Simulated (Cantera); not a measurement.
A perfectly stirred reactor is fed with 3.51 % C2H4, 20.3 % O2, 76.2 % N2, at 398 Torr; it is adiabatic with a 625 K inlet, and is followed from long to short residence time, starting on the burning branch (τ in s: 0.083, 0.041, 0.021, 0.01, 0.0051, 0.0026, 0.0013, 0.00064, 0.00032, 0.00016, 7.9e-05, 4e-05).

Cantera simulation using GRI-Mech 3.0 (53 species, 325 reactions); the numbers are that mechanism's predictions, not measurements. GRI-Mech 3.0 was tuned for natural gas; its chemistry of ethylene as a main component is partial and can be far from experiment.

Predict: blow-out, bracketed by the residence times tried; x(C2H4) at τ = 83.0 ms; x(O2) at τ = 83.0 ms; x(N2O) at τ = 83.0 ms; x(NO) at τ = 83.0 ms; x(H2) at τ = 83.0 ms; x(C2H4) at τ = 1.30 ms; x(O2) at τ = 1.30 ms; x(N2O) at τ = 1.30 ms; x(NO) at τ = 1.30 ms; x(H2) at τ = 1.30 ms.


* **blow-out, bracketed by the residence times tried**: burning at 0.160 ms, out at 79.0 µs
* **x(C2H4) at τ = 83.0 ms**: 4.10e-6
* **x(O2) at τ = 83.0 ms**: 0.0969
* **x(N2O) at τ = 83.0 ms**: 3.78e-7
* **x(NO) at τ = 83.0 ms**: 8.42e-5
* **x(H2) at τ = 83.0 ms**: 0.000245
* **x(C2H4) at τ = 1.30 ms**: 5.28e-5
* **x(O2) at τ = 1.30 ms**: 0.0989
* **x(N2O) at τ = 1.30 ms**: 2.16e-7
* **x(NO) at τ = 1.30 ms**: 1.45e-5
* **x(H2) at τ = 1.30 ms**: 0.00197
